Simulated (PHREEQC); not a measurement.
30 mol of Barite (BaSO4) is brought to equilibrium with 1 kg of water, at several temperatures. CO2 from the air is kept out. Only these solids could form: Barite.

Model: Pitzer model, pitzer.dat, run in PHREEQC.

### Question
Predict dissolved Ba (mol/kgw), dissolved S (mol/kgw) at T (°C) = 26, 34, 42, 66, 90.

### Answer
```tsv
T (°C)	dissolved Ba (mol/kgw)	dissolved S (mol/kgw)
26	1.25e-5	1.25e-5
34	1.36e-5	1.36e-5
42	1.47e-5	1.47e-5
66	1.74e-5	1.74e-5
90	1.90e-5	1.90e-5
```

Species that the database lacks are ignored. Constants without temperature data keep their 25 °C values here.
